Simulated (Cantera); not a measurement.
Standard-state values (1 bar) from the NASA 1993 polynomials, evaluated with Cantera. Values are per mole of reaction as written; species without (g) are pure solids or liquids, kept so even where they would boil at 1 bar. TiC: taken at fixed stoichiometry.

9 TiCl2 + 3 CH2Cl2(g) ⇌ TiC + 8 TiCl3(g) + 2 CH3(g)

```json
[
 {"T (K)": "750", "ΔH° (kJ)": "___", "ΔS° (J/K)": "___", "ΔG° (kJ)": "___", "log10 K": "___"},
 {"T (K)": "775", "ΔH° (kJ)": "669.9", "ΔS° (J/K)": "1252.6", "ΔG° (kJ)": "-300.9", "log10 K": "20.28"},
 {"T (K)": "800", "ΔH° (kJ)": "666.3", "ΔS° (J/K)": "1248.1", "ΔG° (kJ)": "-332.1", "log10 K": "21.68"},
 {"T (K)": "825", "ΔH° (kJ)": "___", "ΔS° (J/K)": "___", "ΔG° (kJ)": "___", "log10 K": "___"},
 {"T (K)": "850", "ΔH° (kJ)": "658.8", "ΔS° (J/K)": "1238.9", "ΔG° (kJ)": "-394.3", "log10 K": "24.23"},
 {"T (K)": "875", "ΔH° (kJ)": "654.9", "ΔS° (J/K)": "1234.4", "ΔG° (kJ)": "-425.2", "log10 K": "25.38"},
 {"T (K)": "900", "ΔH° (kJ)": "650.8", "ΔS° (J/K)": "1229.8", "ΔG° (kJ)": "-456.0", "log10 K": "26.47"},
 {"T (K)": "925", "ΔH° (kJ)": "646.7", "ΔS° (J/K)": "1225.3", "ΔG° (kJ)": "-486.7", "log10 K": "27.48"},
 {"T (K)": "950", "ΔH° (kJ)": "642.4", "ΔS° (J/K)": "1220.7", "ΔG° (kJ)": "-517.3", "log10 K": "28.44"},
 {"T (K)": "975", "ΔH° (kJ)": "___", "ΔS° (J/K)": "___", "ΔG° (kJ)": "___", "log10 K": "___"},
 {"T (K)": "1000", "ΔH° (kJ)": "633.5", "ΔS° (J/K)": "1211.6", "ΔG° (kJ)": "-578.1", "log10 K": "30.20"}
]
```

**Question.** Fill in the missing entries.

**Answer.** 
- 750, ΔH° (kJ): 673.4
- 750, ΔS° (J/K): 1257.2
- 750, ΔG° (kJ): -269.5
- 750, log10 K: 18.77
- 825, ΔH° (kJ): 662.6
- 825, ΔS° (J/K): 1243.5
- 825, ΔG° (kJ): -363.3
- 825, log10 K: 23.00
- 975, ΔH° (kJ): 638.0
- 975, ΔS° (J/K): 1216.2
- 975, ΔG° (kJ): -547.7
- 975, log10 K: 29.34
